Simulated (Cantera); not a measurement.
Cantera run, input and output.

```python
import numpy as np
import cantera as ct

gas = ct.Solution("gri30.yaml")
gas.TPX = 1450, 1300000, {'C2H4': 0.0032, 'O2': 0.003, 'N2': 1}
inlet = ct.Reservoir(gas, clone=True)

reactor = ct.IdealGasConstPressureReactor(gas, energy="off", clone=False)
exhaust = ct.Reservoir(gas, clone=True)
tau = [5.2, 1.2, 0.29, 0.07, 0.017, 0.0039, 0.00093, 0.00022][0]
for a, b in ((inlet, reactor), (reactor, exhaust)):
    ct.MassFlowController(a, b, mdot=lambda t: reactor.mass / tau)
net = ct.ReactorNet([reactor])
show = ['C2H4', 'O2', 'H2O', 'HCN', 'H2O2', 'N2O']

rows = []
print(f"{'tau/s':>10s}{'T/K':>9s}" + "".join(f"{s:>11s}" for s in show))
for tau in [5.2, 1.2, 0.29, 0.07, 0.017, 0.0039, 0.00093, 0.00022]:
    net.initial_time = 0.0
    net.advance(30 * tau)
    before = gas.X
    net.advance(40 * tau)
    drift = np.max(np.abs(gas.X - before) / (gas.X + 1e-9))
    rows.append([gas.T, *gas[show].X, drift])
    print(f"{tau:10.3e}{gas.T:9.1f}" + "".join(f"{x:11.3e}" for x in gas[show].X))
```

It prints:

```
     tau/s      T/K       C2H4         O2        H2O        HCN       H2O2        N2O
 5.200e+00   1450.0  3.133e-05  2.728e-05  1.899e-03  3.265e-07  1.207e-11  2.772e-10
 1.200e+00   1450.0  5.321e-05  6.332e-05  2.004e-03  3.997e-07  4.228e-11  9.548e-10
 2.900e-01   1450.0  9.419e-05  1.196e-04  2.066e-03  4.847e-07  1.333e-10  2.747e-09
 7.000e-02   1450.0  1.678e-04  2.119e-04  2.075e-03  5.753e-07  3.935e-10  6.579e-09
 1.700e-02   1450.0  2.958e-04  3.624e-04  1.996e-03  6.891e-07  1.096e-09  1.250e-08
 3.900e-03   1450.0  5.257e-04  6.207e-04  1.779e-03  7.851e-07  3.055e-09  1.899e-08
 9.300e-04   1450.0  8.988e-04  1.028e-03  1.411e-03  7.068e-07  8.061e-09  2.231e-08
 2.200e-04   1450.0  1.460e-03  1.622e-03  9.168e-04  4.377e-07  2.027e-08  1.928e-08
```

Detailed kinetics in Cantera: GRI-Mech 3.0 (53 species, 325 reactions). GRI-Mech 3.0 was tuned for natural gas; its chemistry of ethylene as a main component is partial and can be far from experiment. The pressure lies above the range GRI-Mech 3.0 was tuned for (to about 10 atm).
